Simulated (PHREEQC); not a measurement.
A solution holds 0.004 mol CO2, 0.00024 mol BaCl2 and 0.002 mol KHSO4 per kg of water, at 20 °C. Closed to the air; pH follows from the charge balance.

Model: Pitzer model, pitzer.dat, run in PHREEQC.

Precipitation was switched off in this run.

### Question
Predict the pH, specific conductance.

### Answer
pH 2.78; specific conductance 947 µS/cm.

### Question
In which forms is S present?

### Answer
SO4-2 90 %, HSO4- 9.6 % of the S.

The solution is supersaturated, for example in Barite, so a real one may precipitate; this is no full list. Complexes and solids missing from the database can't appear.
